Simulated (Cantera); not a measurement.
Standard-state values (1 bar) from the NASA 1993 polynomials, evaluated with Cantera. Values are per mole of reaction as written; species without (g) are pure solids or liquids, kept so even where they would boil at 1 bar.

**Question.** Between 423 and 1623 K, where is each reaction favourable under standard conditions?
- 2 CrN + 5 O2(g) = 2 CrO3(g) + 2 NO2(g)
- 5 CrO3(g) + 3 CrN = 4 Cr2O3 + 3 NO(g)
- 2 NO(g) + 2 Cr = Cr2N + NO2(g)

**Answer.** 
- 2 CrN + 5 O2(g) = 2 CrO3(g) + 2 NO2(g): ΔG° is -245 kJ at 423 K and -96 kJ at 1623 K; it stays negative (K > 1). ΔH° is -313 kJ and ΔS° -134 J/K at 1623 K.
- 5 CrO3(g) + 3 CrN = 4 Cr2O3 + 3 NO(g): ΔG° is -2245 kJ at 423 K and -1758 kJ at 1623 K; it stays negative (K > 1). ΔH° is -2366 kJ and ΔS° -374 J/K at 1623 K.
- 2 NO(g) + 2 Cr = Cr2N + NO2(g): ΔG° is -205 kJ at 423 K and -17 kJ at 1623 K; it stays negative (K > 1). ΔH° is -263 kJ and ΔS° -151 J/K at 1623 K.
